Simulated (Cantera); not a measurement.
Source: NASA polynomial tables (part measured, part estimated), evaluated in Cantera. Values are per mole of reaction as written; species without (g) are pure solids or liquids, kept so even where they would boil at 1 bar. NbO: taken at fixed stoichiometry.

2 NbO + 3 H₂O₂(g) ⇌ Nb₂O₅ + 3 H₂O(g), with ΔH° = -1376.7 kJ and ΔS° = -91.6 J/K at 300 K.

Question: How far is the shortcut ΔG° ≈ ΔH°(300 K) − T·ΔS°(300 K) from the full temperature-dependent value at 1225, 1325, 1425, 1525, 1625, 1725, 1825, 1925, 2025, 2125 K?

Answer: 
| T (K) | shortcut (kJ) | full (kJ) | difference (kJ) | difference in log10 K | condensed phases |
|---|---|---|---|---|---|
| 1225 | -1264.5 | -1278.4 | 13.9 | -0.59 | NbO(s), Nb₂O₅(s) |
| 1325 | -1255.3 | -1271.4 | 16.1 | -0.63 | NbO(s), Nb₂O₅(s) |
| 1425 | -1246.1 | -1264.4 | 18.3 | -0.67 | NbO(s), Nb₂O₅(s) |
| 1525 | -1237.0 | -1257.5 | 20.5 | -0.70 | NbO(s), Nb₂O₅(s) |
| 1625 | -1227.8 | -1250.6 | 22.8 | -0.73 | NbO(s), Nb₂O₅(s) |
| 1725 | -1218.6 | -1243.7 | 25.1 | -0.76 | NbO(s), Nb₂O₅(s) |
| 1825 | -1209.5 | -1239.2 | 29.7 | -0.85 | NbO(s), Nb₂O₅(l) |
| 1925 | -1200.3 | -1238.4 | 38.1 | -1.03 | NbO(s), Nb₂O₅(l) |
| 2025 | -1191.1 | -1237.9 | 46.8 | -1.21 | NbO(s), Nb₂O₅(l) |
| 2125 | -1182.0 | -1237.7 | 55.7 | -1.37 | NbO(s), Nb₂O₅(l) |
The shortcut ignores heat capacities and the phase changes listed.
